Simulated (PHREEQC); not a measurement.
Part of a PHREEQC output (ion-association model, phreeqc.dat) (species under 1e-09 mol/kgw left out):

```
Initial solution 1.

-----------------------------Solution composition------------------------------

	Elements           Molality       Moles

	F                 1.454e-01   1.454e-01
	N(-3)             1.400e-01   1.400e-01

----------------------------Description of solution----------------------------

                                       pH  =   4.580      Charge balance
                                       pe  =   4.000
    Specific Conductance (µS/cm,  20°C)  = 13022
                        Density (g/cm³)  =   1.00103
                               Volume (L)  =   1.00426
                        Activity of water  =   0.995
                 Ionic strength (mol/kgw)  =   1.400e-01
                       Mass of water (kg)  =   1.000e+00
                 Total alkalinity (eq/kg)  =  -5.400e-03
                       Temperature (°C)  =  20.00
                  Electrical balance (eq)  =  -1.749e-10
 Percent error, 100*(Cat-|An|)/(Cat+|An|)  =  -0.00
                               Iterations  =   5
                                  Total H  = 1.115778e+02
                                  Total O  = 5.550622e+01

----------------------------Distribution of species----------------------------

                                               Log       Log       Log    mole V
   Species          Molality    Activity  Molality  Activity     Gamma  cm³/mol

   H+              3.239e-05   2.633e-05    -4.490    -4.580    -0.090      0.00
   H2O             5.551e+01   9.952e-01     1.744    -0.002     0.000     18.05
F             1.454e-01
   F-              1.382e-01   1.019e-01    -0.859    -0.992    -0.132     -1.08
   HF              3.564e-03   3.681e-03    -2.448    -2.434     0.014     12.26
   HF2-            1.805e-03   1.380e-03    -2.744    -2.860    -0.116     22.12
N(-3)         1.400e-01
   NH4+            1.400e-01   1.003e-01    -0.854    -0.999    -0.145     18.03
   NH3             1.467e-06   1.515e-06    -5.834    -5.820     0.014     24.19

------------------------------Saturation indices-------------------------------

  Phase               SI** log IAP   log K(293 K,   1 atm)

  H2(g)           -17.20    -20.29   -3.09  H2
  H2O(g)           -1.64     -0.00    1.63  H2O
  NH3(g)           -7.72     -5.82    1.90  NH3
  O2(g)           -50.60    -53.45   -2.85  O2

**For a gas, SI = log10(fugacity). Fugacity = pressure * phi / 1 atm.
  For ideal gases, phi = 1.
```

Q: What share of the F does its main species hold, and what mean charge does dissolved F carry?

A: F- holds 95 % of the F; over all its species the charge per F is -0.96.

This is a speciation only: nothing precipitates in the calculation. Rows of some solids may be left out of the saturation table. The pe isn't typed and stays at its default of 4, so the indices of metals, sulfur and redox gases mean little.
